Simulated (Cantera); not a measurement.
## Equilibrium for fluorocarbon and chlorocarbon gases: CCl4 + HCl

A closed system holds: 1 mol CCl4, 1.1 mol HCl, held at 10.0 mbar.

Equilibrium computed with Cantera from the NASA thermochemical tables; the gas is ideal and each condensed phase is pure. Candidate condensed phases: C, C6H6, C7H8, C8H18; 91 gas species. The numbers say what is thermodynamically allowed, not how fast it happens.

| T (°C) | log p Cl | log p Cl2 | log p HCl | log p H | n C(graphite) |
|---|---|---|---|---|---|
| 1225 | -2.46 | -2.44 | -2.53 | -9.69 | 1.000 |
| 1300 | -2.33 | -2.59 | -2.57 | -9.12 | 1.000 |
| 1375 | -2.23 | -2.79 | -2.60 | -8.57 | 1.000 |
| 1450 | -2.17 | -3.02 | -2.63 | -8.04 | 1.000 |
| 1525 | -2.14 | -3.28 | -2.64 | -7.52 | 1.000 |
| 1600 | -2.13 | -3.54 | -2.65 | -7.03 | 1.000 |
| 1675 | -2.12 | -3.79 | -2.66 | -6.56 | 1.000 |
| 1750 | -2.11 | -4.03 | -2.66 | -6.12 | 1.000 |
| 1825 | -2.11 | -4.26 | -2.66 | -5.71 | 1.000 |
| 1900 | -2.11 | -4.48 | -2.67 | -5.33 | 1.000 |
| 1975 | -2.11 | -4.68 | -2.67 | -4.97 | 1.000 |
log p: log10 of the partial pressure in bar; n: condensed amount in mol.

From 1225 °C to 1975 °C the condensed part is C(graphite). The main C-bearing gas is C2Cl2 throughout.
